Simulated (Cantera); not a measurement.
A freely propagating, adiabatic, planar premixed flame of C2H4 : O2 : N2 = 1 : 2.31 : 9.92 (molar parts), unburnt at 675 K and 9.87 atm; mixture-averaged transport, grid criteria slope 0.08 and curve 0.16, no radiation.

Model: GRI-Mech 3.0 (53 species, 325 reactions), integrated in Cantera. GRI-Mech 3.0 was tuned for natural gas; its chemistry of ethylene as a main component is partial and can be far from experiment. Burning velocities carry a grid error of a few per cent, more on coarse grids.

Q: Predict: laminar burning velocity; thermal thickness; peak x(CH3); peak x(C2H6).

A: 
```json
{
  "laminar_burning_velocity": "186 cm/s",
  "thermal_thickness": "0.0297 mm",
  "peak x(CH3)": "0.00118",
  "peak x(C2H6)": "0.000271"
}
```
